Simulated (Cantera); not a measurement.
**Reactions in the system H-Li-N-O**

Cantera with NASA thermochemical tables; ideal gases at 1 bar, condensed phases pure. Values are per mole of reaction as written; species without (g) are pure solids or liquids, kept so even where they would boil at 1 bar.

6 LiOH + N₂O(g) ⇌ 3 Li₂O + 2 O₂(g) + 2 NH₃(g)

```csv
T (K),ΔH° (kJ),ΔS° (J/K),ΔG° (kJ),log10 K,condensed phases
375,936.1,420.3,778.5,-108.44,"LiOH(s), Li₂O(s)"
475,929.6,404.9,737.3,-81.07,"LiOH(s), Li₂O(s)"
575,922.0,390.5,697.5,-63.36,"LiOH(s), Li₂O(s)"
675,913.8,377.2,659.1,-51.01,"LiOH(s), Li₂O(s)"
775,777.1,193.3,627.2,-42.28,"LiOH(l), Li₂O(s)"
875,761.0,173.8,608.9,-36.35,"LiOH(l), Li₂O(s)"
975,746.3,157.9,592.4,-31.73,"LiOH(l), Li₂O(s)"
1075,734.0,144.6,578.5,-28.11,"LiOH(l), Li₂O(s)"
1175,721.8,133.8,564.6,-25.10,"LiOH(l), Li₂O(s)"
1275,710.7,124.7,551.7,-22.60,"LiOH(l), Li₂O(s)"
```
